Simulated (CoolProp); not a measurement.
A simple Rankine cycle with R1234ze(Z): condensing at 318.15 K, boiler at 1.77 MPa, turbine inlet 388.2 K, turbine efficiency 0.6, pump efficiency 0.8, no recuperator. Each further row changes one setting.

Computed with CoolProp (reference Helmholtz-energy equation of state, Akasaka 2019).

```csv
case,thermal efficiency (%),net work (kJ/kg),heat in (kJ/kg),turbine exit temperature (K),volume ratio over the turbine
as stated,8.2,18.9,231,337.1,?
turbine inlet 408.2 K,?,?,?,?,5.84
condensing temperature 310.15 K,9.1,22.0,241,331.8,7.99
boiler pressure 1.24 MPa,6.9,16.9,?,353.8,?
turbine efficiency 0.5,6.7,?,231,340.6,6.33
```

Complete the blanks.


- as stated, volume ratio over the turbine: 6.24
- turbine inlet 408.2 K, thermal efficiency (%): 8.4
- turbine inlet 408.2 K, net work (kJ/kg): 21.5
- turbine inlet 408.2 K, heat in (kJ/kg): 258
- turbine inlet 408.2 K, turbine exit temperature (K): 362.2
- boiler pressure 1.24 MPa, heat in (kJ/kg): 245
- boiler pressure 1.24 MPa, volume ratio over the turbine: 3.93
- turbine efficiency 0.5, net work (kJ/kg): 15.5
